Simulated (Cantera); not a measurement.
Predominance diagram of Fe at 1775 K against the partial pressures of O2 and H2O (log10, bar). Standard-state values (1 bar) from the NASA 1993 polynomials, evaluated with Cantera. Candidates: Fe(δ), FeO(l), Fe2O3(s), Fe3O4(s). Only these pure phases compete in this equilibrium. FeO: taken at fixed stoichiometry.

Task: Which phase is stable at these pairs, and which metal-bearing vapour leads over it? (-10.7, -7); (-2, -11); (-0.7, -4); (-6.7, -2); (0, -3); (-5.3, 1); (-7.3, -7)

Result: 
```tsv
log p(O2)	log p(H2O)	phase	chief vapour	log p (bar)
-10.7	-7	Fe(δ)	Fe	-4.7
-2	-11	Fe3O4(s)	FeO	-7.4
-0.7	-4	Fe3O4(s)	FeO	-7.6
-6.7	-2	FeO(l)	Fe(OH)2	-5.9
0	-3	Fe3O4(s)	Fe(OH)2	-7.7
-5.3	1	FeO(l)	Fe(OH)2	-2.9
-7.3	-7	FeO(l)	Fe	-5.8
```
